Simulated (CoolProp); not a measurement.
The fluid at 425.73 K and 8.18 MPa (supercritical) is heated at constant pressure to 438.3 K. The same conditions are run with several fluids, on thermodynamics alone (safety and materials aside).

Values from CoolProp's reference Helmholtz-energy equation of state of each fluid (propylene: Lemmon 2013; C3F8 (R218): Lemmon 2006; 1-butene: Lemmon 2005; R114: Platzer 1990; dimethyl ether: Wu 2011). The equations of Platzer and Polt are older, rougher fits.

Question: Rank propylene, C3F8 (R218), 1-butene, R114, dimethyl ether by heat (kJ/kg), highest first.

Answer: dimethyl ether (73.6), propylene (43.3), 1-butene (42.5), C3F8 (R218) (16.1), R114 (15.4)

| fluid | final density (kg/m³) |
|---|---|
| propylene | 150 |
| C3F8 (R218) | 621 |
| 1-butene | 377 |
| R114 | 976 |
| dimethyl ether | 225 |
